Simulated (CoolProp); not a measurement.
A single-stage vapour-compression cycle with the fluid: evaporating at 265.15 K (dew point), condensing at 307.15 K (bubble point), superheat 0 K, subcooling 8 K, compressor efficiency 0.75, no pressure losses. The same conditions are run with several fluids, on thermodynamics alone (safety and materials aside).

Values from CoolProp's reference Helmholtz-energy equation of state of each fluid (hydrogen sulfide: Lemmon 2006; CF3OCH3 (HFE-143m): Akasaka 2012; R115: Lemmon 2016; R1336mzz(Z): McLinden 2020; R134a: Tillner-Roth 1994; propylene: Lemmon 2013).

```json
[
 {"fluid": "hydrogen sulfide", "cooling COP": "4.02", "pressure ratio": "3.08", "discharge temperature (K)": "[?]", "refrigerating effect (kJ/kg)": "403", "volumetric capacity (kJ/m³)": "5590"},
 {"fluid": "CF3OCH3 (HFE-143m)", "cooling COP": "4.11", "pressure ratio": "3.87", "discharge temperature (K)": "[?]", "refrigerating effect (kJ/kg)": "155", "volumetric capacity (kJ/m³)": "1460"},
 {"fluid": "R115", "cooling COP": "3.79", "pressure ratio": "3.34", "discharge temperature (K)": "307.1", "refrigerating effect (kJ/kg)": "76.5", "volumetric capacity (kJ/m³)": "2030"},
 {"fluid": "R1336mzz(Z)", "cooling COP": "[?]", "pressure ratio": "6.24", "discharge temperature (K)": "[?]", "refrigerating effect (kJ/kg)": "142", "volumetric capacity (kJ/m³)": "178"},
 {"fluid": "R134a", "cooling COP": "4.13", "pressure ratio": "[?]", "discharge temperature (K)": "[?]", "refrigerating effect (kJ/kg)": "158", "volumetric capacity (kJ/m³)": "1710"},
 {"fluid": "propylene", "cooling COP": "4.06", "pressure ratio": "3.14", "discharge temperature (K)": "326.8", "refrigerating effect (kJ/kg)": "304", "volumetric capacity (kJ/m³)": "2950"}
]
```

Question: Complete the blanks.

Answer: 
- hydrogen sulfide, discharge temperature (K): 373.4
- CF3OCH3 (HFE-143m), discharge temperature (K): 317.1
- R1336mzz(Z), cooling COP: 4.22
- R1336mzz(Z), discharge temperature (K): 309.4
- R134a, pressure ratio: 3.98
- R134a, discharge temperature (K): 321.7

The compression ends wet for: R115.
